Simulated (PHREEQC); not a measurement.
Part of a PHREEQC output (ion-association model, phreeqc.dat) (species under 1e-09 mol/kgw left out):

```
Initial solution 1.

-----------------------------Solution composition------------------------------

	Elements           Molality       Moles

	Cl                2.300e-01   2.300e-01
	K                 6.320e-01   6.320e-01
	Na                2.300e-01   2.300e-01
	P                 6.160e-01   6.160e-01

----------------------------Description of solution----------------------------

                                       pH  =   4.966      Charge balance
                                       pe  =   4.000
    Specific Conductance (µS/cm,  25°C)  = 61801
                        Density (g/cm³)  =   1.06103
                               Volume (L)  =   1.03473
                        Activity of water  =   0.971
                 Ionic strength (mol/kgw)  =   8.712e-01
                       Mass of water (kg)  =   1.000e+00
                 Total alkalinity (eq/kg)  =   1.600e-02
                       Temperature (°C)  =  25.00
                  Electrical balance (eq)  =  -6.186e-11
 Percent error, 100*(Cat-|An|)/(Cat+|An|)  =  -0.00
                               Iterations  =  10
                                  Total H  = 1.122284e+02
                                  Total O  = 5.797022e+01

----------------------------Distribution of species----------------------------

                                               Log       Log       Log    mole V
   Species          Molality    Activity  Molality  Activity     Gamma  cm³/mol

   H+              1.447e-05   1.081e-05    -4.840    -4.966    -0.127      0.00
   OH-             1.543e-09   9.092e-10    -8.812    -9.041    -0.230     -2.31
   H2O             5.551e+01   9.710e-01     1.744    -0.013     0.000     18.07
Cl            2.300e-01
   Cl-             2.300e-01   1.417e-01    -0.638    -0.849    -0.210     18.89
K             6.320e-01
   K+              6.294e-01   3.823e-01    -0.201    -0.418    -0.217      9.77
   KHPO4-          2.564e-03   1.697e-03    -2.591    -2.770    -0.179     39.95
Na            2.300e-01
   Na+             2.289e-01   1.658e-01    -0.640    -0.780    -0.140     -0.38
   NaHPO4-         1.112e-03   7.360e-04    -2.954    -3.133    -0.179     95.38
P             6.160e-01
   H2PO4-          5.990e-01   3.964e-01    -0.223    -0.402    -0.179     35.05
   HPO4-2          1.285e-02   2.277e-03    -1.891    -2.643    -0.752     10.11
   KHPO4-          2.564e-03   1.697e-03    -2.591    -2.770    -0.179     39.95
   NaHPO4-         1.112e-03   7.360e-04    -2.954    -3.133    -0.179     95.38
   H3PO4           5.162e-04   6.309e-04    -3.287    -3.200     0.087     47.41
   PO4-3           7.977e-09   9.495e-11    -8.098   -10.023    -1.924    -16.44

------------------------------Saturation indices-------------------------------

  Phase               SI** log IAP   log K(298 K,   1 atm)

  H2(g)           -17.98    -21.08   -3.10  H2
  H2O(g)           -1.52     -0.01    1.50  H2O
  Halite           -3.20     -1.63    1.57  NaCl
  O2(g)           -47.35    -50.24   -2.89  O2
  Sylvite          -2.17     -1.27    0.90  KCl

**For a gas, SI = log10(fugacity). Fugacity = pressure * phi / 1 atm.
  For ideal gases, phi = 1.
```

Question: What share of the P does its main species hold, and what mean charge does dissolved P carry?

Answer: H2PO4- holds 97 % of the P; over all its species the charge per P is -1.02.

This is a speciation only: nothing precipitates in the calculation. The ionic strength is past about 0.7 mol/kgw, beyond the range of this activity model, so the values are rough. Complexes and solids missing from the database can't appear. Rows of some solids may be left out of the saturation table. The pe isn't typed and stays at its default of 4, so the indices of metals, sulfur and redox gases mean little.
